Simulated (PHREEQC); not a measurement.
Dissolve 0.012 mol/kgw Na2CO3 and 7.8e-05 mol/kgw MgSO4 at 25 °C. Closed to the air; pH follows from the charge balance.

The numbers come from PHREEQC with the ion-association model, wateq4f.dat.

Problem. The ionic strength comes out as 0.0310 mol/kgw. What activity coefficients do Mg+2, NaSO4-, HCO3-, NaCO3-, CO3-2 get?

Solution. Mg+2 0.54, NaSO4- 0.86, HCO3- 0.86, NaCO3- 0.86, CO3-2 0.53.

Precipitation was switched off in this run. Examples of supersaturated solids here: Brucite, Magnesite (slow to form). Others may be too.
